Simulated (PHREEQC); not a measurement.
Part of a PHREEQC output (Pitzer model, pitzer.dat) (species under 1e-09 mol/kgw left out):

```
Initial solution 1.

-----------------------------Solution composition------------------------------

	Elements           Molality       Moles

	B                 1.280e-04   1.280e-04
	Ca                3.800e-03   3.800e-03
	Na                1.506e-02   1.506e-02
	S(6)              1.500e-02   1.500e-02

----------------------------Description of solution----------------------------

                                       pH  =   2.493      Charge balance
                                       pe  =   4.000
    Specific Conductance (µS/cm,  48°C)  = 5956
                        Density (g/cm³)  =   0.99059
                               Volume (L)  =   1.01147
                        Activity of water  =   0.999
                 Ionic strength (mol/kgw)  =   4.203e-02
                       Mass of water (kg)  =   1.000e+00
                 Total alkalinity (eq/kg)  =  -7.336e-03
                       Temperature (°C)  =  48.00
                  Electrical balance (eq)  =  -9.714e-17
 Percent error, 100*(Cat-|An|)/(Cat+|An|)  =  -0.00
                               Iterations  =  13
                         Gamma iterations  =   3
                      Osmotic coefficient  =   0.85177
                         Density of water  =   0.98892
                                  Total H  = 1.110202e+02
                                  Total O  = 5.556660e+01

----------------------------Distribution of species----------------------------

                                                    MacInnes  MacInnes
                                MacInnes       Log       Log       Log    mole V
   Species          Molality    Activity  Molality  Activity     Gamma  cm³/mol

   H+              3.950e-03   3.214e-03    -2.403    -2.493    -0.090      0.00
   H2O             5.551e+01   9.994e-01     1.744    -0.000     0.000     18.22
B             1.280e-04
   B(OH)3          1.280e-04   1.277e-04    -3.893    -3.894    -0.001     40.58
Ca            3.800e-03
   Ca+2            3.800e-03   1.215e-03    -2.420    -2.915    -0.495    -17.59
Na            1.506e-02
   Na+             1.506e-02   1.247e-02    -1.822    -1.904    -0.082     -0.35
S(6)          1.500e-02
   SO4-2           1.161e-02   4.724e-03    -1.935    -2.326    -0.391     16.62
   HSO4-           3.386e-03   2.807e-03    -2.470    -2.552    -0.081     41.42

------------------------------Saturation indices-------------------------------

  Phase               SI** log IAP   log K(321 K,   1 atm)

  Borax           -26.86    -14.40   12.46  Na2(B4O5(OH)4):8H2O
  Boric_acid,s     -3.86     -3.89   -0.03  B(OH)3
  Glauberite       -5.75    -11.37   -5.63  Na2Ca(SO4)2
  Gypsum           -0.59     -5.24   -4.65  CaSO4:2H2O
  H2O(g)           -0.96     -0.00    0.96  H2O
  Mirabilite       -5.72     -6.14   -0.42  Na2SO4:10H2O
  NaB5O8:5H2O     -24.77    -18.88    5.89  NaB5O8:5H2O
  NaBO2:4H2O      -12.87     -3.31    9.57  NaBO2:4H2O
  Portlandite     -19.37    -24.56   -5.19  Ca(OH)2
  Thenardite       -5.72     -6.13   -0.41  Na2SO4

**For a gas, SI = log10(fugacity). Fugacity = pressure * phi / 1 atm.
  For ideal gases, phi = 1.
```

Task: What share of the S does its main species hold, and what mean charge does dissolved S carry?

Result: SO4-2 holds 77 % of the S; over all its species the charge per S is -1.77.

No solid was allowed to form. Constants without temperature data keep their 25 °C values here. Rows of some solids may be left out of the saturation table. The pe isn't typed and stays at its default of 4, so the indices of metals, sulfur and redox gases mean little. Solids whose constants lack an enthalpy keep their 25 °C log K in the table.
